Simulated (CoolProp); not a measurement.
A single-stage vapour-compression cycle with the fluid: evaporating at 193.15 K (dew point), condensing at 247.15 K (bubble point), superheat 5 K, subcooling 8 K, compressor efficiency 0.85, no pressure losses. The same conditions are run with several fluids, on thermodynamics alone (safety and materials aside).

Values from CoolProp's reference Helmholtz-energy equation of state of each fluid (carbonyl sulfide: Lemmon 2006; R143a: Lemmon and Jacobsen 2000; CHF3 (R23): Penoncello 2003; R22: Kamei 1995; R115: Lemmon 2016; ethane: Bücker 2006).

Q: Rank carbonyl sulfide, R143a, CHF3 (R23), R22, R115, ethane by cooling COP, highest first.

A: R143a (2.55), R115 (2.53), R22 (2.51), carbonyl sulfide (2.45), ethane (2.43), CHF3 (R23) (2.39)

| fluid | pressure ratio | discharge temperature (K) | refrigerating effect (kJ/kg) | volumetric capacity (kJ/m³) |
|---|---|---|---|---|
| carbonyl sulfide | 13.8 | 368.4 | 277 | 203 |
| R143a | 16.0 | 294.2 | 192 | 156 |
| CHF3 (R23) | 10.1 | 319.3 | 181 | 911 |
| R22 | 18.6 | 337.5 | 210 | 115 |
| R115 | 17.1 | 265.5 | 101 | 98.1 |
| ethane | 7.61 | 303.7 | 364 | 1090 |
